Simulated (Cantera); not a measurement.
## Premixed flame

A freely propagating, adiabatic, planar premixed flame of C₂H₄ : O₂ : N₂ = 1 : 2.14 : 8.06 (molar parts), unburnt at 350 K and 1.00 bar; mixture-averaged transport, grid criteria slope 0.08 and curve 0.16, no radiation.

Computed with Cantera and GRI-Mech 3.0 (53 species, 325 reactions). GRI-Mech 3.0 was tuned for natural gas; its chemistry of ethylene as a main component is partial and can be far from experiment. Burning velocities carry a grid error of a few per cent, more on coarse grids.

```
z (mm)   T (K)  u (m/s)    x C₂H₄      x O₂    x CO₂    x C₂H₆     x NO    x C₂H₂
-------  -----  -------  --------  --------  -------  --------  -------  --------
-0.715     350     1.05    0.0892     0.191  1.69e-8     <1e-8    <1e-8     <1e-8
-0.477     350     1.05    0.0891     0.191  1.71e-7   1.78e-8    <1e-8   8.44e-8
-0.358     352     1.06    0.0889     0.190  2.08e-6   2.37e-7    <1e-8   9.43e-7
-0.238     370     1.12    0.0881     0.188  3.44e-5   4.38e-6  1.66e-8   1.42e-5
-0.119     685     2.12    0.0760     0.163  0.00164  0.000252  8.23e-7  0.000573
-0.0596   1134     3.59    0.0517     0.122  0.00610  0.000507  3.39e-6   0.00220
0         1563     5.06    0.0221    0.0753   0.0134  0.000191  8.57e-6   0.00532
0.0596    1852     6.09   0.00502    0.0409   0.0219   2.05e-5  1.83e-5   0.00591
0.119     2008     6.63  0.000610    0.0208   0.0305   1.04e-6  3.25e-5   0.00290
0.238     2100     6.91   2.82e-6   0.00601   0.0446     <1e-8  5.94e-5  0.000202
0.477     2129     6.97     <1e-8   0.00200   0.0565     <1e-8  8.11e-5   8.19e-7
0.953     2153     7.03     <1e-8   0.00139   0.0599     <1e-8  9.01e-5     <1e-8
1.91      2183     7.11     <1e-8  0.000983   0.0602     <1e-8  9.54e-5     <1e-8
```
x: mole fraction of selected species; z is measured from the peak of heat release.

- laminar burning velocity = 105 cm/s
- thermal thickness = 0.238 mm
- peak x(C₂H₆) = 0.000514
- peak x(C₂H₂) = 0.00633
- grid points = 152
